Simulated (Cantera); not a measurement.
What does this Cantera script print?

```python
import numpy as np
import cantera as ct

gas_names = """
    N2O N
""".split()
cond_names = """
    Cr2O3(s) Cr2O3(L) CrN(s) Cr(cr) Cr(L) Cr2N(s)
""".split()


def load(file, names, dense=False):
    # The tables refer to 1 bar. Condensed volumes are neglected.
    table = {s.name: s for s in ct.Species.list_from_file(file)}
    out = []
    for n in names:
        d = dict(table[n].input_data)
        d["thermo"] = dict(d["thermo"], **{"reference-pressure": 1e5})
        if dense:
            d["equation-of-state"] = {"model": "constant-volume", "density": "1e6 g/cm^3"}
        out.append(ct.Species.from_dict(d))
    return out


species = {s.name: s for s in load("nasa_gas.yaml", gas_names) + load("nasa_condensed.yaml", cond_names)}
# Each term lists the table entries of one substance; the one whose range holds T is used.
reactions = {
    'Cr2O3 + 6 CrN = 8 Cr + 3 N2O(g)':
        [(-1, ['Cr2O3(s)', 'Cr2O3(L)']), (-6, ['CrN(s)']), (8, ['Cr(cr)', 'Cr(L)']), (3, ['N2O'])],
    '2 CrN = Cr2N + N(g)':
        [(-2, ['CrN(s)']), (1, ['Cr2N(s)']), (1, ['N'])],
}


def pick(names, T):
    return next(species[n] for n in names if species[n].thermo.min_temp <= T <= species[n].thermo.max_temp)


results = []
for label, terms in reactions.items():
    print(label)
    print("     T/K   dH/kJ  dS/(J/K)   dG/kJ   log10 K")
    for T in [798, 998, 1198, 1398, 1598, 1798]:
        used = [(nu, pick(names, T)) for nu, names in terms]
        dH = sum(nu * s.thermo.h(T) for nu, s in used) / 1e6
        dS = sum(nu * s.thermo.s(T) for nu, s in used) / 1e3
        dG = dH - T * dS / 1e3
        logK = -dG * 1e6 / (ct.gas_constant * T * np.log(10))
        results.append((label, T, dH, dS, dG, logK, [s.name for _, s in used]))
        print(f"{T:8g} {dH:8.1f} {dS:8.1f} {dG:8.1f} {logK:8.2f}")
```

It prints:

```
Cr2O3 + 6 CrN = 8 Cr + 3 N2O(g)
     T/K   dH/kJ  dS/(J/K)   dG/kJ   log10 K
     798   2051.3    476.5   1671.1  -109.38
     998   2044.6    468.9   1576.7   -82.52
    1198   2041.7    466.2   1483.2   -64.67
    1398   2043.6    467.6   1389.9   -51.93
    1598   2050.7    472.3   1296.0   -42.36
    1798   2063.3    479.7   1200.8   -34.89
2 CrN = Cr2N + N(g)
     T/K   dH/kJ  dS/(J/K)   dG/kJ   log10 K
     798    580.7    140.6    468.5   -30.67
     998    581.4    141.4    440.3   -23.05
    1198    582.8    142.6    411.9   -17.96
    1398    584.7    144.1    383.3   -14.32
    1598    587.1    145.7    354.3   -11.58
    1798    590.1    147.5    325.0    -9.44
```

Cantera with NASA thermochemical tables; ideal gases at 1 bar, condensed phases pure. Condensed species are held in their standard states even where they would react or evaporate.
